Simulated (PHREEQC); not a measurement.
Part of a PHREEQC output (ion-association model, phreeqc.dat) (species under 1e-09 mol/kgw left out):

```
Initial solution 1.

-----------------------------Solution composition------------------------------

	Elements           Molality       Moles

	B                 1.350e-03   1.350e-03
	F                 1.560e-02   1.560e-02
	N(-3)             2.700e-03   2.700e-03
	S(6)              3.700e-03   3.700e-03
	Si                8.000e-04   8.000e-04

----------------------------Description of solution----------------------------

                                       pH  =   2.197      Charge balance
                                       pe  =   4.000
    Specific Conductance (µS/cm,  25°C)  = 2881
                        Density (g/cm³)  =   0.99756
                               Volume (L)  =   1.00321
                        Activity of water  =   1.000
                 Ionic strength (mol/kgw)  =   1.299e-02
                       Mass of water (kg)  =   1.000e+00
                 Total alkalinity (eq/kg)  =  -2.030e-02
                       Temperature (°C)  =  25.00
                  Electrical balance (eq)  =  -3.054e-12
 Percent error, 100*(Cat-|An|)/(Cat+|An|)  =  -0.00
                               Iterations  =  13
                                  Total H  = 1.110376e+02
                                  Total O  = 5.552166e+01

----------------------------Distribution of species----------------------------

                                               Log       Log       Log    mole V
   Species          Molality    Activity  Molality  Activity     Gamma  cm³/mol

   H+              7.023e-03   6.354e-03    -2.153    -2.197    -0.043      0.00
   H2O             5.551e+01   9.996e-01     1.744    -0.000     0.000     18.07
B             1.350e-03
   BF4-            1.089e-03   9.701e-04    -2.963    -3.013    -0.050     (0)
   H3BO3           1.711e-04   1.716e-04    -3.767    -3.766     0.001     39.23
   BF3OH-          7.213e-05   6.426e-05    -4.142    -4.192    -0.050     (0)
   BF2(OH)2-       1.775e-05   1.581e-05    -4.751    -4.801    -0.050     (0)
   BF(OH)3-        4.471e-08   3.983e-08    -7.350    -7.400    -0.050     (0)
F             1.560e-02
   HF              5.539e-03   5.556e-03    -2.257    -2.255     0.001     12.50
   BF4-            1.089e-03   9.701e-04    -2.963    -3.013    -0.050     (0)
   SiF6-2          7.948e-04   5.063e-04    -3.100    -3.296    -0.196     42.88
   F-              6.563e-04   5.830e-04    -3.183    -3.234    -0.051     -1.24
   BF3OH-          7.213e-05   6.426e-05    -4.142    -4.192    -0.050     (0)
   BF2(OH)2-       1.775e-05   1.581e-05    -4.751    -4.801    -0.050     (0)
   HF2-            1.395e-05   1.243e-05    -4.855    -4.906    -0.050     22.14
   BF(OH)3-        4.471e-08   3.983e-08    -7.350    -7.400    -0.050     (0)
N(-3)         2.700e-03
   NH4+            2.646e-03   2.341e-03    -2.577    -2.631    -0.053     18.03
   NH4SO4-         5.448e-05   4.853e-05    -4.264    -4.314    -0.050     37.72
S(6)          3.700e-03
   SO4-2           2.530e-03   1.609e-03    -2.597    -2.793    -0.196     14.82
   HSO4-           1.116e-03   9.942e-04    -2.952    -3.003    -0.050     40.35
   NH4SO4-         5.448e-05   4.853e-05    -4.264    -4.314    -0.050     37.72
Si            8.000e-04
   SiF6-2          7.948e-04   5.063e-04    -3.100    -3.296    -0.196     42.88
   H4SiO4          5.202e-06   5.217e-06    -5.284    -5.283     0.001     52.08

------------------------------Saturation indices-------------------------------

  Phase               SI** log IAP   log K(298 K,   1 atm)

  Chalcedony       -1.73     -5.28   -3.55  SiO2
  H2(g)           -12.44    -15.54   -3.10  H2
  H2O(g)           -1.50     -0.00    1.50  H2O
  NH3(g)          -11.47     -9.68    1.80  NH3
  O2(g)           -58.40    -61.29   -2.89  O2
  Quartz           -1.30     -5.28   -3.98  SiO2
  SiO2(a)          -2.57     -5.28   -2.71  SiO2

**For a gas, SI = log10(fugacity). Fugacity = pressure * phi / 1 atm.
  For ideal gases, phi = 1.
```

Task: What share of the N does its main species hold, and what mean charge does dissolved N carry?

Result: NH4+ holds 98 % of the N; over all its species the charge per N is 0.96.

No solid was allowed to form. SiF6-2 is the database's only silicon fluoride. Real BF4- forms and hydrolyses slowly; the run takes it at equilibrium. Rows of some solids may be left out of the saturation table. The pe isn't typed and stays at its default of 4, so the indices of metals, sulfur and redox gases mean little. The printed conductance leaves out ions that have no diffusion coefficient in the database.
